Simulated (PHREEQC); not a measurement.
0.04 g of hydrous ferric oxide (600 m²/g; 0.2 weak and 0.005 strong sites per Fe, Dzombak-Morel constants, diffuse double layer) in 1 kg of water with 0.005 mol/kgw of an inert sodium salt and 0.00028 mmol/kgw CuSO4, at 25 °C; the pH is set by adding NaOH or the inert anion's acid. Oxygen alone is held at its pressure in air (log pO2 = -0.68). CO2 from the air is kept out. Precipitation was switched off in this run.

Base run: PHREEQC, ion-association model, wateq4f.dat. Each further column changes one thing. The table gives Cu sorbed (%).

| pH | base | no electrostatic term (-no_edl) | background salt from 0.005 to 0.0005 mol/kgw | oxide from 0.04 to 0.2 g/kgw | 1.1e-05 mol/kgw CdCl2 added |
|---|---|---|---|---|---|
| 3 | 0.0 | 0.0 | 0.0 | 0.0 | 0.0 |
| 3.75 | 0.1 | ___ | 0.1 | 0.7 | 0.1 |
| 4.12 | 0.7 | 1.4 | 0.5 | 3.2 | 0.7 |
| 4.88 | 12.2 | 31.0 | 9.5 | ___ | 12.2 |
| 5.25 | 37.9 | 70.3 | ___ | 75.5 | 37.7 |
| 6 | 92.7 | 98.6 | 92.3 | 98.5 | 91.6 |
| 6.75 | 99.5 | 99.9 | 99.5 | 99.9 | 98.6 |
| 7.12 | 99.8 | 99.9 | 99.8 | 100.0 | 98.9 |
| 7.88 | 99.8 | 99.9 | 99.8 | 100.0 | 98.5 |
| 8.25 | 99.8 | ___ | 99.8 | 100.0 | 98.2 |
| 9 | 99.8 | 97.7 | 99.8 | 100.0 | 97.9 |

**Question.** Some entries are withheld; supply them.

**Answer.** 
- 3.75, no electrostatic term (-no_edl): 0.3
- 4.88, oxide from 0.04 to 0.2 g/kgw: 41.0
- 5.25, background salt from 0.005 to 0.0005 mol/kgw: 33.0
- 8.25, no electrostatic term (-no_edl): 99.7

The database's constant for dissolved Cu(OH)2 is higher than later reviews accept. The oxide is taken as insoluble; below pH 4 it would dissolve.
